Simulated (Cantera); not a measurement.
A Cantera script and what it prints.

```python
import numpy as np
import cantera as ct

gas_names = """
    CrO3 O3 N2O NO O
""".split()
cond_names = """
    Cr2O3(s) Cr2O3(L) Cr(cr) Cr(L) CrN(s)
""".split()


# ... load() reads the species with a 1 bar reference pressure and builds the phases ...
species = {s.name: s for s in load("nasa_gas.yaml", gas_names) + load("nasa_condensed.yaml", cond_names)}
# Each term lists the table entries of one substance; the one whose range holds T is used.
reactions = {
    '2 CrO3(g) = Cr2O3 + O3(g)':
        [(-2, ['CrO3']), (1, ['Cr2O3(s)', 'Cr2O3(L)']), (1, ['O3'])],
    'N2O(g) + Cr = NO(g) + CrN':
        [(-1, ['N2O']), (-1, ['Cr(cr)', 'Cr(L)']), (1, ['NO']), (1, ['CrN(s)'])],
    'NO(g) + Cr = CrN + O(g)':
        [(-1, ['NO']), (-1, ['Cr(cr)', 'Cr(L)']), (1, ['CrN(s)']), (1, ['O'])],
}


def pick(names, T):
    return next(species[n] for n in names if species[n].thermo.min_temp <= T <= species[n].thermo.max_temp)


results = []
for label, terms in reactions.items():
    print(label)
    print("     T/K   dH/kJ  dS/(J/K)   dG/kJ   log10 K")
    for T in [1123, 1173, 1223, 1273, 1323, 1373, 1423, 1473]:
        used = [(nu, pick(names, T)) for nu, names in terms]
        dH = sum(nu * s.thermo.h(T) for nu, s in used) / 1e6
        dS = sum(nu * s.thermo.s(T) for nu, s in used) / 1e3
        dG = dH - T * dS / 1e3
        logK = -dG * 1e6 / (ct.gas_constant * T * np.log(10))
        results.append((label, T, dH, dS, dG, logK, [s.name for _, s in used]))
        print(f"{T:8g} {dH:8.1f} {dS:8.1f} {dG:8.1f} {logK:8.2f}")
```

Output:

```
2 CrO3(g) = Cr2O3 + O3(g)
     T/K   dH/kJ  dS/(J/K)   dG/kJ   log10 K
    1123   -385.3   -175.8   -187.9     8.74
    1173   -384.0   -174.7   -179.1     7.98
    1223   -382.8   -173.7   -170.4     7.28
    1273   -381.5   -172.6   -161.7     6.64
    1323   -380.2   -171.6   -153.1     6.05
    1373   -378.9   -170.7   -144.6     5.50
    1423   -377.5   -169.7   -136.1     4.99
    1473   -376.1   -168.7   -127.6     4.52
N2O(g) + Cr = NO(g) + CrN
     T/K   dH/kJ  dS/(J/K)   dG/kJ   log10 K
    1123   -103.7     13.2   -118.5     5.51
    1173   -103.8     13.1   -119.2     5.31
    1223   -103.9     13.0   -119.8     5.12
    1273   -104.1     12.9   -120.5     4.94
    1323   -104.4     12.7   -121.1     4.78
    1373   -104.6     12.5   -121.8     4.63
    1423   -105.0     12.2   -122.4     4.49
    1473   -105.3     12.0   -123.0     4.36
NO(g) + Cr = CrN + O(g)
     T/K   dH/kJ  dS/(J/K)   dG/kJ   log10 K
    1123     50.2    -19.1     71.6    -3.33
    1173     50.5    -18.9     72.6    -3.23
    1223     50.7    -18.6     73.5    -3.14
    1273     51.0    -18.5     74.5    -3.05
    1323     51.1    -18.3     75.4    -2.98
    1373     51.3    -18.2     76.3    -2.90
    1423     51.4    -18.1     77.2    -2.83
    1473     51.4    -18.1     78.1    -2.77
```

Cantera with NASA thermochemical tables; ideal gases at 1 bar, condensed phases pure. Condensed species are held in their standard states even where they would react or evaporate.
